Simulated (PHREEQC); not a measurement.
PHREEQC input (ion-association model, wateq4f.dat):

```
SOLUTION 1
  temp 25
  units mol/kgw
  pH 7 charge
  F 0.06452
  N(-3) 0.019
  Si 0.0044
  B 3e-05
  Cl 0.00016
END
```

Output (species under 1e-08 mol/kgw left out):

```
Initial solution 1.

-----------------------------Solution composition------------------------------

	Elements           Molality       Moles

	B                 3.000e-05   3.000e-05
	Cl                1.600e-04   1.600e-04
	F                 6.452e-02   6.452e-02
	N(-3)             1.900e-02   1.900e-02
	Si                4.400e-03   4.400e-03

----------------------------Description of solution----------------------------

                                       pH  =   2.790      Charge balance
                                       pe  =   4.000
                        Activity of water  =   0.999
                 Ionic strength (mol/kgw)  =   2.524e-02
                       Mass of water (kg)  =   1.000e+00
                 Total alkalinity (eq/kg)  =  -4.568e-02
                       Temperature (°C)  =  25.00
                  Electrical balance (eq)  =  -1.201e-11
 Percent error, 100*(Cat-|An|)/(Cat+|An|)  =  -0.00
                               Iterations  =  13
                                  Total H  = 1.111164e+02
                                  Total O  = 5.550622e+01

----------------------------Distribution of species----------------------------

                                               Log       Log       Log    mole V
   Species          Molality    Activity  Molality  Activity     Gamma  cm³/mol

   H+              1.843e-03   1.623e-03    -2.735    -2.790    -0.055      0.00
   H2O             5.551e+01   9.990e-01     1.744    -0.000     0.000     18.07
B             3.000e-05
   BF4-            2.949e-05   2.500e-05    -4.530    -4.602    -0.072     (0)
   BF3OH-          4.784e-07   4.056e-07    -6.320    -6.392    -0.072     (0)
   BF2(OH)2-       2.884e-08   2.445e-08    -7.540    -7.612    -0.072     (0)
Cl            1.600e-04
   Cl-             1.600e-04   1.368e-04    -3.796    -3.864    -0.068     (0)
F             6.452e-02
   HF              2.254e-02   2.267e-02    -1.647    -1.645     0.003     (0)
   F-              1.090e-02   9.313e-03    -1.962    -2.031    -0.069     (0)
   SiF6-2          4.400e-03   2.434e-03    -2.357    -2.614    -0.257     (0)
   H2F2            1.331e-03   1.339e-03    -2.876    -2.873     0.003     (0)
   HF2-            9.484e-04   8.100e-04    -3.023    -3.092    -0.069     (0)
   BF4-            2.949e-05   2.500e-05    -4.530    -4.602    -0.072     (0)
   BF3OH-          4.784e-07   4.056e-07    -6.320    -6.392    -0.072     (0)
   BF2(OH)2-       2.884e-08   2.445e-08    -7.540    -7.612    -0.072     (0)
N(-3)         1.900e-02
   NH4+            1.900e-02   1.632e-02    -1.721    -1.787    -0.066     (0)
Si            4.400e-03
   SiF6-2          4.400e-03   2.434e-03    -2.357    -2.614    -0.257     (0)

------------------------------Saturation indices-------------------------------

  Phase               SI** log IAP   log K(298 K,   1 atm)

  Chalcedony       -5.90     -9.45   -3.55  SiO2
  Cristobalite     -5.86     -9.45   -3.59  SiO2
  H2(g)           -13.58    -16.73   -3.15  H2
  H2O(g)           -1.51     -0.00    1.51  H2O
  NH3(g)          -10.01     -8.24    1.77  NH3
  O2(g)           -56.03    -58.92   -2.89  O2
  Quartz           -5.47     -9.45   -3.98  SiO2
  Silicagel        -6.43     -9.45   -3.02  SiO2
  SiO2(a)          -6.74     -9.45   -2.71  SiO2

**For a gas, SI = log10(fugacity). Fugacity = pressure * phi / 1 atm.
  For ideal gases, phi = 1.
```

This is a speciation only: nothing precipitates in the calculation. Species that the database lacks are ignored. SiF6-2 is the database's only silicon fluoride. Real BF4- forms and hydrolyses slowly; the run takes it at equilibrium. Rows of some solids may be left out of the saturation table. The pe isn't typed and stays at its default of 4, so the indices of metals, sulfur and redox gases mean little.
